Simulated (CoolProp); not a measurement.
A single-stage vapour-compression cycle with the fluid: evaporating at 306.15 K (dew point), condensing at 372.15 K (bubble point), superheat 8 K, subcooling 0 K, compressor efficiency 0.9, no pressure losses. The same conditions are run with several fluids, on thermodynamics alone (safety and materials aside).

Values from CoolProp's reference Helmholtz-energy equation of state of each fluid (n-hexane: Thol 2019; acetone: Lemmon 2006; benzene: Thol 2012; trans-2-butene: Lemmon 2005; R124: de Vries 1995; the fluoroketone C6F12O (FK-5-1-12): McLinden 2015).

```json
[
 {"fluid": "n-hexane", "cooling COP": "2.94", "pressure ratio": "8.50", "discharge temperature (K)": "372.2", "refrigerating effect (kJ/kg)": "212", "volumetric capacity (kJ/m³)": "201"},
 {"fluid": "acetone", "cooling COP": "3.41", "pressure ratio": "8.45", "discharge temperature (K)": "400.6", "refrigerating effect (kJ/kg)": "388", "volumetric capacity (kJ/m³)": "380"},
 {"fluid": "benzene", "cooling COP": "3.43", "pressure ratio": "9.66", "discharge temperature (K)": "390.4", "refrigerating effect (kJ/kg)": "314", "volumetric capacity (kJ/m³)": "172"},
 {"fluid": "trans-2-butene", "cooling COP": "2.82", "pressure ratio": "4.94", "discharge temperature (K)": "377.6", "refrigerating effect (kJ/kg)": "216", "volumetric capacity (kJ/m³)": "1500"},
 {"fluid": "R124", "cooling COP": "2.24", "pressure ratio": "4.80", "discharge temperature (K)": "378.2", "refrigerating effect (kJ/kg)": "63.5", "volumetric capacity (kJ/m³)": "1820"},
 {"fluid": "the fluoroketone C6F12O (FK-5-1-12)", "cooling COP": "1.53", "pressure ratio": "7.80", "discharge temperature (K)": "372.1", "refrigerating effect (kJ/kg)": "24.1", "volumetric capacity (kJ/m³)": "170"}
]
```

The compression ends wet for: n-hexane; the fluoroketone C6F12O (FK-5-1-12).
